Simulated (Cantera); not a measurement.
Standard-state values (1 bar) from the NASA 1993 polynomials, evaluated with Cantera. Values are per mole of reaction as written; species without (g) are pure solids or liquids, kept so even where they would boil at 1 bar.

Between 375 and 475 K, where is each reaction favourable under standard conditions?
- 4 CHCl3(g) + 5 CH4(g) + 3 Ti ⇌ 3 TiCl4 + 3 C3H8(g)


- 4 CHCl3(g) + 5 CH4(g) + 3 Ti ⇌ 3 TiCl4 + 3 C3H8(g): ΔG° is -1704 kJ at 375 K and -1645 kJ at 475 K; it stays negative (K > 1). ΔH° is -1917 kJ and ΔS° -573 J/K at 475 K.
